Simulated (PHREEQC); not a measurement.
Predominance of Si at 25 °C: total Si 0.0002 mol/kgw, S(6) 0.0097, in an inert sodium salt; pH is set by adding NaOH or an inert acid, and the ionic strength runs from 0.14 to 0.56 mol/kgw over the map. No CO2 enters from the air. The second axis is log10 of total F in mol/kgw; Si is present as Si, under 0.21 atm of O2. Solids allowed: Quartz. Others were left out.  Each point names the form that holds most of the Si.

Computed with PHREEQC (ion-association model, wateq4f.dat).

```
log total F | pH from 1 to 9 in steps of 0.67
    -1 | 3  3  3  3  3  3  3  3  2  2  2  2  1
 -1.42 | 3  3  3  3  3  3  3  2  2  2  2  2  1
 -1.83 | 3  3  3  3  3  3  1  2  2  2  2  1  1
 -2.25 | 3  3  3  3  3  1  1  1  1  1  1  1  1
 -2.67 | 2  1  1  1  1  1  1  1  1  1  1  1  1
 -3.08 | 2  2  1  1  1  1  1  1  1  1  1  1  1
  -3.5 | 2  2  1  1  1  1  1  1  1  1  1  1  1
 -3.92 | 2  2  1  1  1  1  1  1  1  1  1  1  1
 -4.33 | 2  2  1  1  1  1  1  1  1  1  1  1  1
 -4.75 | 2  2  1  1  1  1  1  1  1  1  1  1  1
 -5.17 | 2  2  1  1  1  1  1  1  1  1  1  1  1
 -5.58 | 2  2  1  1  1  1  1  1  1  1  1  1  1
    -6 | 2  2  1  1  1  1  1  1  1  1  1  1  1
```

Key: 1 = H4SiO4 (aq), 2 = Quartz (solid), 3 = SiF6-2.

Phases and species missing from the database can't appear, and slow reactions may keep a real system off this map. SiF6-2 is the database's only silicon fluoride.
